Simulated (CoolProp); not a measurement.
The fluid at 356.48 K and 1.89 MPa is compressed adiabatically to 5.45 MPa with isentropic efficiency 0.75. The same conditions are run with several fluids, on thermodynamics alone (safety and materials aside).

Model: reference Helmholtz-energy equation of state of each fluid (CF4 (R14): Platzer 1990; propylene: Lemmon 2013; hydrogen chloride: Thol 2018; R507A: Lemmon 2003; CHF3 (R23): Penoncello 2003), in CoolProp. The equations of Platzer and Polt are older, rougher fits. Blends and air are pseudo-pure fits.

Task: Rank CF4 (R14), propylene, hydrogen chloride, R507A, CHF3 (R23) by work (kJ/kg), highest first.

Result: hydrogen chloride (126), propylene (81.9), CHF3 (R23) (58.9), CF4 (R14) (49.2), R507A (33.9)

| fluid | final temperature (K) | final phase | final density (kg/m³) |
|---|---|---|---|
| CF4 (R14) | 423.8 | supercritical | 140 |
| propylene | 425.0 | supercritical | 90.4 |
| hydrogen chloride | 521.0 | gas | 48.3 |
| R507A | 413.1 | supercritical | 223 |
| CHF3 (R23) | 436.5 | supercritical | 116 |
